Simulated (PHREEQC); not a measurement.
Part of a PHREEQC output (ion-association model, wateq4f.dat) (species under 1e-09 mol/kgw left out):

```
Initial solution 1.

-----------------------------Solution composition------------------------------

	Elements           Molality       Moles

	F                 2.413e-01   2.413e-01
	N(-3)             6.700e-04   6.700e-04
	Na                1.200e-01   1.200e-01

----------------------------Description of solution----------------------------

                                       pH  =   3.491      Charge balance
                                       pe  =   4.000
                        Activity of water  =   0.994
                 Ionic strength (mol/kgw)  =   1.180e-01
                       Mass of water (kg)  =   1.000e+00
                 Total alkalinity (eq/kg)  =  -1.207e-01
                       Temperature (°C)  =  78.00
                  Electrical balance (eq)  =  -6.672e-12
 Percent error, 100*(Cat-|An|)/(Cat+|An|)  =  -0.00
                               Iterations  =   8
                                  Total H  = 1.111358e+02
                                  Total O  = 5.550622e+01

----------------------------Distribution of species----------------------------

                                               Log       Log       Log    mole V
   Species          Molality    Activity  Molality  Activity     Gamma  cm³/mol

   H+              4.027e-04   3.232e-04    -3.395    -3.491    -0.096      0.00
   H2O             5.551e+01   9.945e-01     1.744    -0.002     0.000     18.52
F             2.413e-01
   F-              8.609e-02   6.253e-02    -1.065    -1.204    -0.139     (0)
   HF              8.370e-02   8.601e-02    -1.077    -1.065     0.012     (0)
   HF2-            3.191e-02   2.317e-02    -1.496    -1.635    -0.139     (0)
   NaF             3.074e-03   3.159e-03    -2.512    -2.501     0.012     (0)
   H2F2            2.329e-03   2.394e-03    -2.633    -2.621     0.012     (0)
N(-3)         6.700e-04
   NH4+            6.700e-04   5.022e-04    -3.174    -3.299    -0.125     (0)
   NH3             2.079e-08   2.079e-08    -7.682    -7.682     0.000     (0)
Na            1.200e-01
   Na+             1.169e-01   8.778e-02    -0.932    -1.057    -0.125     (0)
   NaF             3.074e-03   3.159e-03    -2.512    -2.501     0.012     (0)

------------------------------Saturation indices-------------------------------

  Phase               SI** log IAP   log K(351 K,   1 atm)

  H2(g)           -14.98    -18.33   -3.34  H2
  H2O(g)           -0.35     -0.00    0.35  H2O
  NH3(g)           -8.55     -7.68    0.87  NH3
  O2(g)           -38.11    -41.21   -3.10  O2

**For a gas, SI = log10(fugacity). Fugacity = pressure * phi / 1 atm.
  For ideal gases, phi = 1.
```

What share of the F does its main species hold, and what mean charge does dissolved F carry?

F- holds 36 % of the F; over all its species the charge per F is -0.49.

Precipitation was switched off in this run. Species that the database lacks are ignored. Away from 25 °C the constants follow the database's enthalpies or fits; those with neither stay at their 25 °C values. Rows of some solids may be left out of the saturation table. The pe isn't typed and stays at its default of 4, so the indices of metals, sulfur and redox gases mean little. Solids whose constants lack an enthalpy keep their 25 °C log K in the table.
